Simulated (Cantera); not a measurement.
Feed: 1 mol Si, a varied amount of CO₂, 1.1 mol N₂, held at 133 Pa.

Method: chemical equilibrium by Gibbs-energy minimisation in Cantera with the NASA 1993 tables (ideal gas, pure condensed phases). Candidate condensed phases: C, Si, SiC, SiO₂, Si₂N₂O, Si₃N₄; 34 gas species. N₂ is the only nitrogen source here; it is nearly inert below about 1500 K, so the nitride shown seldom forms there in practice. Mutual solubility and eutectic melting of coexisting phases are not modelled. The tables hold silica as quartz up to 1696 K and as liquid above; real silica turns to tridymite and cristobalite and melts near 1996 K. The numbers say what is thermodynamically allowed, not how fast it happens.

Stable condensed phases, one row left out:

```
T in K \ n(CO₂) in mol
         0.34 0.47 0.65 0.89  1.2  1.7  2.3  3.2
   2200     A    A    A    A    A    A    B    B
   2000     C    D    D    D    B    B    B    B
   1900     C    D    D    D    B    B    B    B
   1800     C    D    D    D    B    B    B    B
   1700     E    E    D    D    B    B    B    B
   1600     E    E    F    G    B    B    B    B
   1500     E    E    G    G    G    G    B    B
   1400     H    H    G    G    G    G    B    B
   1300     H    H    G    G    G    G    B    B
   1200     H    H    G    G    G    G    B    B
   1100     I    I    I    I    J    J    B    B
   1000     I    I    I    I    J    J    B    B
    900     I    I    I    I    J    J    B    B
```

A: gas only; B: SiO₂; C: Si + SiC; D: SiC; E: SiC + Si₂N₂O; F: Si₂N₂O; G: SiO₂ + Si₂N₂O; H: C + Si₂N₂O; I: C + SiO₂ + Si₂N₂O; J: C + SiO₂.

Question: Give the row for 2100 K.

Answer: 0.34: Si + SiC; 0.47: SiC; 0.65: SiC; 0.89: gas only; 1.2: SiO₂; 1.7: SiO₂; 2.3: SiO₂; 3.2: SiO₂.
